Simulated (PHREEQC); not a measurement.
PHREEQC input (ion-association model, wateq4f.dat):

```
SOLUTION_SPECIES
  PO4-3 + 3H+ = H3PO4  # constants of phreeqc.dat
    -log_k 21.721
    -delta_h -10.1 kJ
SOLUTION 1
  temp 45
  units mmol/kgw
  pH 7 charge
  As(3) 0.49
  Na 9.38
  P 2.9
  C(4) 1 CO2(g) 0
END
```

Output (species under 1e-12 mol/kgw left out):

```
Initial solution 1.

-----------------------------Solution composition------------------------------

	Elements           Molality       Moles

	As(3)             4.900e-04   4.900e-04
	C(4)              2.770e-02   2.770e-02  Equilibrium with CO2(g)
	Na                9.380e-03   9.380e-03
	P                 2.900e-03   2.900e-03

----------------------------Description of solution----------------------------

                                       pH  =   5.716      Charge balance
                                       pe  =   4.000
                        Activity of water  =   0.999
                 Ionic strength (mol/kgw)  =   9.488e-03
                       Mass of water (kg)  =   1.000e+00
                 Total alkalinity (eq/kg)  =   6.480e-03
                       Total CO2 (mol/kg)  =   2.770e-02
                       Temperature (°C)  =  45.00
                  Electrical balance (eq)  =   2.130e-17
 Percent error, 100*(Cat-|An|)/(Cat+|An|)  =   0.00
                               Iterations  =   9
                                  Total H  = 1.110259e+02
                                  Total O  = 5.558103e+01

----------------------------Distribution of species----------------------------

                                               Log       Log       Log    mole V
   Species          Molality    Activity  Molality  Activity     Gamma  cm³/mol

   H+              2.108e-06   1.923e-06    -5.676    -5.716    -0.040      0.00
   OH-             2.271e-08   2.041e-08    -7.644    -7.690    -0.046     (0)
   H2O             5.551e+01   9.993e-01     1.744    -0.000     0.000     18.19
As(3)         4.900e-04
   H3AsO3          4.896e-04   4.907e-04    -3.310    -3.309     0.001     (0)
   H2AsO3-         4.032e-07   3.631e-07    -6.394    -6.440    -0.045     (0)
   H4AsO3+         5.191e-10   4.675e-10    -9.285    -9.330    -0.045     (0)
C(4)          2.770e-02
   CO2             2.135e-02   2.140e-02    -1.671    -1.670     0.001     (0)
   HCO3-           6.318e-03   5.711e-03    -2.199    -2.243    -0.044     (0)
   NaHCO3          2.702e-05   2.708e-05    -4.568    -4.567     0.001     (0)
   CO3-2           2.834e-07   1.892e-07    -6.548    -6.723    -0.176     (0)
   NaCO3-          8.458e-08   7.645e-08    -7.073    -7.117    -0.044     (0)
Na            9.380e-03
   Na+             9.351e-03   8.432e-03    -2.029    -2.074    -0.045     (0)
   NaHCO3          2.702e-05   2.708e-05    -4.568    -4.567     0.001     (0)
   NaHPO4-         1.629e-06   1.472e-06    -5.788    -5.832    -0.044     (0)
   NaCO3-          8.458e-08   7.645e-08    -7.073    -7.117    -0.044     (0)
P             2.900e-03
   H2PO4-          2.763e-03   2.497e-03    -2.559    -2.603    -0.044     (0)
   HPO4-2          1.348e-04   8.955e-05    -3.870    -4.048    -0.178     (0)
   NaHPO4-         1.629e-06   1.472e-06    -5.788    -5.832    -0.044     (0)
   H3PO4           8.822e-07   8.841e-07    -6.054    -6.053     0.001     (0)
   PO4-3           7.658e-11   3.053e-11   -10.116   -10.515    -0.399     (0)

------------------------------Saturation indices-------------------------------

  Phase               SI** log IAP   log K(318 K,   1 atm)

  Arsenolite       -5.57     -6.62   -1.05  As2O3
  As_native       -21.19    -32.46  -11.26  As
  Claudetite       -5.59     -6.62   -1.03  As2O3
  CO2(g)            0.00     -1.67   -1.67  CO2
  H2(g)           -19.43    -22.66   -3.23  H2
  H2O(g)           -1.03     -0.00    1.03  H2O
  Nahcolite        -3.94     -4.32   -0.38  NaHCO3
  Natron          -10.29    -10.87   -0.59  Na2CO3:10H2O
  O2(g)           -38.00    -41.01   -3.01  O2
  Thermonatrite   -10.87    -10.87   -0.00  Na2CO3:H2O
  Trona           -13.56    -15.19   -1.62  NaHCO3:Na2CO3:2H2O

**For a gas, SI = log10(fugacity). Fugacity = pressure * phi / 1 atm.
  For ideal gases, phi = 1.
```

Precipitation was switched off in this run. H3PO4, which wateq4f.dat lacks, is added to it with the constant of phreeqc.dat. Constants without temperature data keep their 25 °C values here. Rows of some solids may be left out of the saturation table. The pe isn't typed and stays at its default of 4, so the indices of metals, sulfur and redox gases mean little. Solids whose constants lack an enthalpy keep their 25 °C log K in the table.
